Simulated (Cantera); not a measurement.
# Reactions in the system Al-F-N

Source: NASA polynomial tables (part measured, part estimated), evaluated in Cantera. Values are per mole of reaction as written; species without (g) are pure solids or liquids, kept so even where they would boil at 1 bar.

NF3(g) + 2 Al ⇌ AlF3(g) + AlN

| T (K) | ΔH° (kJ) | ΔS° (J/K) | ΔG° (kJ) | log10 K |
|---|---|---|---|---|
| 1275 | -1429.5 | -60.5 | -1352.4 | 55.40 |
| 1350 | -1430.7 | -61.4 | -1347.8 | 52.15 |
| 1425 | -1431.8 | -62.2 | -1343.2 | 49.23 |
| 1500 | -1433.0 | -63.0 | -1338.5 | 46.61 |
| 1575 | -1434.1 | -63.7 | -1333.8 | 44.23 |
| 1650 | -1435.3 | -64.4 | -1328.9 | 42.07 |

2 NF3(g) + 2 Al ⇌ 2 AlF3(g) + N2(g)

```
T (K)  ΔH° (kJ)  ΔS° (J/K)  ΔG° (kJ)  log10 K
-----  --------  ---------  --------  -------
1275    -2200.5      114.0   -2345.9    96.10
1350    -2202.9      112.1   -2354.3    91.09
1425    -2205.4      110.3   -2362.7    86.60
1500    -2207.9      108.6   -2370.9    82.56
1575    -2210.4      107.0   -2379.0    78.90
1650    -2213.0      105.4   -2386.9    75.56
```
